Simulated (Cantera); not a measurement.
A closed system holds: 1 mol TiN, 18 mol HCl, 3.4 mol H₂, at 1302 °C and 133 Pa.

Equilibrium computed with Cantera from the NASA thermochemical tables; the gas is ideal and each condensed phase is pure. Candidate condensed phases: NH₄Cl, Ti, TiCl₂, TiCl₃, TiCl₄, TiN; 17 gas species. The tables' values for TiCl₂ are old estimates; treat these amounts as uncertain. Kinetics and transport are ignored.

Base state: HCl 0.697, H₂ 0.231, TiCl₃ 0.0415, N₂ 0.0234, TiCl₄ 0.00425, Cl 0.00131, TiCl₂ 0.00106, H 0.000547 (mole fractions); condensed: gas only.

Q: What changes in the equilibrium state with this change: pressure from 133 Pa to 19000 Pa?

A: 
```csv
species,before,after
HCl,0.697,0.684
H₂,0.231,0.245
TiCl₄,0.00425,0.0255
TiCl₃,0.0415,0.0218
N₂,0.0234,0.0237
TiCl₂,0.00106,4.89e-5
Cl,0.00131,0.000105
H,0.000547,4.72e-5
```

Q: What changes in the equilibrium state with this change: H₂ from 3.4 to 46 mol?

A: 
```tsv
species	before	after
H₂	0.231	0.737
HCl	0.697	0.243
TiCl₃	0.0415	0.0114
N₂	0.0234	0.00656
TiCl₄	0.00425	0.000228
Cl	0.00131	0.000256
TiN(s), mol	0	0.159
```
TiN: taken at fixed stoichiometry.

Q: What changes in the equilibrium state with this change: pressure from 133 Pa to 22.0 Pa?

A: 
```tsv
species	before	after
HCl	0.697	0.697
H₂	0.231	0.229
TiCl₃	0.0415	0.0422
TiCl₄	0.00425	0.00176
Cl	0.00131	0.00324
N₂	0.0234	0.0233
TiCl₂	0.00106	0.00264
H	0.000547	0.00134
```
